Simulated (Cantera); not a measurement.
# Equilibrium for carbon deposition, reforming and gasification: C₂H₅OH + H₂O + N₂

Charge: 1 mol C₂H₅OH, 2.1 mol H₂O, 0.75 mol N₂, equilibrated at 2675 K.

Cantera equilibrium calculation (NASA polynomials, part measured and part estimated; ideal gas, pure solids and liquids). Candidate condensed phases: C, C₆H₆, C₇H₈, C₈H₁₈, H₂O; 136 gas species. The ideal-gas law is rough above about 30 bar. Kinetics and transport are ignored.

```csv
P (Pa),x H,x H₂,x CO,x H₂O,x N₂,x O,x OH,x CO₂
10,0.702,0.0185,0.145,0.000324,0.0544,0.0749,0.00308,0.000383
46,0.635,0.0694,0.154,0.00479,0.0580,0.0640,0.0109,0.00160
220,0.473,0.184,0.177,0.0332,0.0678,0.0349,0.0213,0.00479
1000,0.288,0.311,0.205,0.0778,0.0794,0.0107,0.0180,0.00769
4600,0.154,0.407,0.224,0.106,0.0873,0.00242,0.0100,0.00879
22000,0.0750,0.464,0.235,0.120,0.0916,0.000500,0.00484,0.00912
100000,0.0362,0.492,0.241,0.126,0.0936,0.000109,0.00231,0.00922
460000,0.0171,0.506,0.243,0.128,0.0946,2.35e-5,0.00109,0.00926
2200000,0.00789,0.513,0.244,0.130,0.0951,4.90e-6,0.000498,0.00928
10000000,0.00371,0.516,0.245,0.130,0.0953,1.08e-6,0.000234,0.00929
```
x: gas mole fraction; nothing condenses.

From 0.000100 bar to 100 bar nothing is condensed. The main C-bearing gas is CO throughout.
